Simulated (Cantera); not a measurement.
A perfectly stirred reactor is fed with CH₄ : O₂ : N₂ = 0.029 : 0.012 : 1 (molar parts), equivalence ratio 4.8, at 0.987 atm; it is held at 1600 K, and followed from long to short residence time.

Model: GRI-Mech 3.0 (53 species, 325 reactions), integrated in Cantera.

One state of this run: x CH₄ = 0.0273; x O₂ = 0.0114; x C₂H₂ = 8.48e-6; x H₂O₂ = 3.27e-9; x CH₂O = 5.93e-5; x NO = 1.60e-11. x: mole fraction; the columns are a selection and need not sum to one.

Task: Which value of τ (s) does it belong to?
A. 2.2
B. 0.0054
C. 0.0012
D. 0.00026

Result: C, 0.0012
